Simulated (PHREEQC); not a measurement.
Predominance of As at 25 °C: total As 3e-05 mol/kgw, in an inert sodium salt; pH is set by adding NaOH or an inert acid, and the ionic strength runs from 0.0011 to 0.14 mol/kgw over the map. No CO2 enters from the air. The second axis is pe, inside the stability field of water, with full redox equilibrium. The run lets Arsenolite, As_native precipitate or redissolve, and no other solid.  Each point names the form that holds most of the As.

Model: ion-association model, wateq4f.dat, run in PHREEQC.

Task: At pe = 9, how does the predominant form change with pH (grid from 1 to 11, step 1)?

Result: H3AsO4 (aq) at pH 1 to 2; H2AsO4- at pH 3 to 7; HAsO4-2 at pH 8 to 11.

Task: At pe = -7, how does the predominant form change with pH (grid from 8 to 13, step 1)?

Result: As_native (solid) at pH 8 to 9; H2AsO3- at pH 10 to 11; AsO4-3 at pH 12 to 13.

Phases and species missing from the database can't appear, and slow reactions may keep a real system off this map.
